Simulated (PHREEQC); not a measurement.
A PHREEQC input (ion-association model, wateq4f.dat):

```
SOLUTION 1
  temp 22
  units mg/kgw
  pH 6.87
  pe 9.3
  Na 0.0643
  K 0.000196
  Ca 0.396
  Mg 0.0214
  Cl 0.0377
  S(6) 0.193 as SO4
  Alkalinity 1.24 as HCO3
  O(0) 0.0045
  Cu(2) 0.00121
  Sr 0.000785
  B 4.37e-05
END
USE solution 6
EQUILIBRIUM_PHASES 1
  Gypsum 0 0
  Celestite 0 0
  CO2(g) -3.4 10
END
```

It stops with these messages:

```
ERROR: Solution 6 not found.
```

The fault: USE names a solution that was never defined. The line should read `USE solution 1` where the input has `USE solution 6`. With the mend the run ends at pH 6.51 and ionic strength 3.80e-5 mol/kgw.
